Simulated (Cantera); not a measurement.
A closed system holds: 1 mol CHF3, 3.5 mol H2, at 3298.15 K and 81.0 Pa.

Cantera equilibrium calculation (NASA polynomials, part measured and part estimated; ideal gas, pure solids and liquids). Candidate condensed phases: C, C6H6, C7H8, C8H18; 95 gas species. Equilibrium is a limit: real reactors are often held back by kinetics, nucleation or transport.

Base state: H 0.648, F 0.194, HF 0.0762, C 0.0669, C2 0.00487, C3 0.00367, CF 0.00319, H2 0.00257 (mole fractions); condensed: gas only.

**Question.** What changes in the equilibrium state with this change: pressure from 81.0 Pa to 250 Pa?

**Answer.** 
```csv
species,before,after
H,0.648,0.627
HF,0.0762,0.160
F,0.194,0.136
C3,0.00367,0.0113
C,0.0669,0.0459
C5,1.01e-6,1.39e-5
C2H2 (acetylene),2.32e-6,3.00e-5
C4,2.20e-6,1.43e-5
C2H,0.000147,0.000639
```
